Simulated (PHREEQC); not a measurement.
PHREEQC input (ion-association model, wateq4f.dat):

```
SOLUTION 1
  temp 5
  units mol/kgw
  pH 7 charge
  Cl 0.053125
  Fe(3) 0.000375
END
```

Output (species under 1e-12 mol/kgw left out):

```
Initial solution 1.

-----------------------------Solution composition------------------------------

	Elements           Molality       Moles

	Cl                5.313e-02   5.313e-02
	Fe(3)             3.750e-04   3.750e-04

----------------------------Description of solution----------------------------

                                       pH  =   1.352      Charge balance
                                       pe  =   4.000
                        Activity of water  =   0.998
                 Ionic strength (mol/kgw)  =   5.387e-02
                       Mass of water (kg)  =   1.000e+00
                 Total alkalinity (eq/kg)  =  -5.275e-02
                       Temperature (°C)  =   5.00
                  Electrical balance (eq)  =   3.570e-16
 Percent error, 100*(Cat-|An|)/(Cat+|An|)  =   0.00
                               Iterations  =  14
                                  Total H  = 1.110644e+02
                                  Total O  = 5.550622e+01

----------------------------Distribution of species----------------------------

                                               Log       Log       Log    mole V
   Species          Molality    Activity  Molality  Activity     Gamma  cm³/mol

   H+              5.201e-02   4.444e-02    -1.284    -1.352    -0.068      0.00
   H2O             5.551e+01   9.982e-01     1.744    -0.001     0.000     18.02
Cl            5.313e-02
   Cl-             5.300e-02   4.308e-02    -1.276    -1.366    -0.090     (0)
   FeCl+2          8.976e-05   4.169e-05    -4.047    -4.380    -0.333     (0)
   FeCl2+          1.926e-05   1.583e-05    -4.715    -4.801    -0.085     (0)
   FeCl3           6.736e-08   6.820e-08    -7.172    -7.166     0.005     (0)
Fe(3)         3.750e-04
   Fe+3            2.603e-04   6.321e-05    -3.585    -4.199    -0.615     (0)
   FeCl+2          8.976e-05   4.169e-05    -4.047    -4.380    -0.333     (0)
   FeCl2+          1.926e-05   1.583e-05    -4.715    -4.801    -0.085     (0)
   FeOH+2          5.588e-06   2.595e-06    -5.253    -5.586    -0.333     (0)
   FeCl3           6.736e-08   6.820e-08    -7.172    -7.166     0.005     (0)
   Fe(OH)2+        1.033e-08   8.561e-09    -7.986    -8.067    -0.081     (0)
   Fe2(OH)2+4      1.011e-08   4.396e-10    -7.995    -9.357    -1.362     (0)

------------------------------Saturation indices-------------------------------

  Phase               SI** log IAP   log K(278 K,   1 atm)

  Fe(OH)2.7Cl.3     2.08     -0.96   -3.04  Fe(OH)2.7Cl0.3
  Fe(OH)3(a)       -5.04     -0.14    4.89  Fe(OH)3
  Goethite          0.09     -0.14   -0.24  FeOOH
  H2(g)           -10.70    -13.76   -3.06  H2
  H2O(g)           -2.07     -0.00    2.06  H2O
  Hematite          2.10     -0.29   -2.38  Fe2O3
  Maghemite        -6.67     -0.29    6.39  Fe2O3
  O2(g)           -69.06    -71.78   -2.71  O2

**For a gas, SI = log10(fugacity). Fugacity = pressure * phi / 1 atm.
  For ideal gases, phi = 1.
```

This is a speciation only: nothing precipitates in the calculation. Examples of supersaturated solids here: Hematite (slow to form), Goethite (slow to form). Others may be too. Complexes and solids missing from the database can't appear. At this temperature some constants are extrapolated from 25 °C, and those without enthalpy data are left unchanged. Rows of some solids may be left out of the saturation table. The pe isn't typed and stays at its default of 4, so the indices of metals, sulfur and redox gases mean little. Solids whose constants lack an enthalpy keep their 25 °C log K in the table.
